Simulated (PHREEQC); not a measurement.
NaHCO3 is added in steps, without added water, to 1 kg of water holding 4.5 mmol/kgw HF, 100 mmol/kgw (CH3)4NF, 1.1 mmol/kgw H2SiF6 and 1.7 mmol/kgw H3PO4, at 45 °C. Oxygen is held at 0.21 atm. CO2 from the air is kept out. Only these solids could form: Chalcedony, Nahcolite, Natron.

Base run: PHREEQC, ion-association model, wateq4f.dat. Each further column changes one thing. The table gives HPO4-2 (mol/kgw).

```json
[
 {"NaHCO3 added (mol)": "0", "base": "6.43e-6", "diluted 10-fold with water": "3.18e-7", "diluted 100-fold with water": "3.25e-8", "temperature from 45 to 25 °C": "3.88e-6", "no solid may form": "6.43e-6"},
 {"NaHCO3 added (mol)": "0.011", "base": "0.000102", "diluted 10-fold with water": "9.31e-5", "diluted 100-fold with water": "1.48e-5", "temperature from 45 to 25 °C": "0.000109", "no solid may form": "0.000102"},
 {"NaHCO3 added (mol)": "0.022", "base": "0.000248", "diluted 10-fold with water": "0.000121", "diluted 100-fold with water": "1.50e-5", "temperature from 45 to 25 °C": "0.000256", "no solid may form": "0.000256"},
 {"NaHCO3 added (mol)": "0.033", "base": "0.000435", "diluted 10-fold with water": "0.000131", "diluted 100-fold with water": "1.49e-5", "temperature from 45 to 25 °C": "0.000440", "no solid may form": "0.000436"},
 {"NaHCO3 added (mol)": "0.044", "base": "0.000584", "diluted 10-fold with water": "0.000136", "diluted 100-fold with water": "1.49e-5", "temperature from 45 to 25 °C": "0.000590", "no solid may form": "0.000584"},
 {"NaHCO3 added (mol)": "0.055", "base": "0.000699", "diluted 10-fold with water": "0.000139", "diluted 100-fold with water": "1.48e-5", "temperature from 45 to 25 °C": "0.000706", "no solid may form": "0.000699"},
 {"NaHCO3 added (mol)": "0.066", "base": "0.000790", "diluted 10-fold with water": "0.000140", "diluted 100-fold with water": "1.47e-5", "temperature from 45 to 25 °C": "0.000798", "no solid may form": "0.000790"},
 {"NaHCO3 added (mol)": "0.077", "base": "0.000864", "diluted 10-fold with water": "0.000140", "diluted 100-fold with water": "1.46e-5", "temperature from 45 to 25 °C": "0.000871", "no solid may form": "0.000864"},
 {"NaHCO3 added (mol)": "0.088", "base": "0.000924", "diluted 10-fold with water": "0.000141", "diluted 100-fold with water": "1.45e-5", "temperature from 45 to 25 °C": "0.000932", "no solid may form": "0.000924"},
 {"NaHCO3 added (mol)": "0.099", "base": "0.000973", "diluted 10-fold with water": "0.000140", "diluted 100-fold with water": "1.45e-5", "temperature from 45 to 25 °C": "0.000982", "no solid may form": "0.000973"},
 {"NaHCO3 added (mol)": "0.11", "base": "0.00101", "diluted 10-fold with water": "0.000140", "diluted 100-fold with water": "1.44e-5", "temperature from 45 to 25 °C": "0.00102", "no solid may form": "0.00101"}
]
```

(CH3)4N+ isn't in the database: it is added as a free cation with an ion size of 4 Å. H3PO4, which wateq4f.dat lacks, is added to it with the constant of phreeqc.dat. At this temperature some constants are extrapolated from 25 °C, and those without enthalpy data are left unchanged. SiF6-2 is the database's only silicon fluoride. In at least one series the solution becomes supersaturated in solids that the run did not let form, among them Chalcedony.
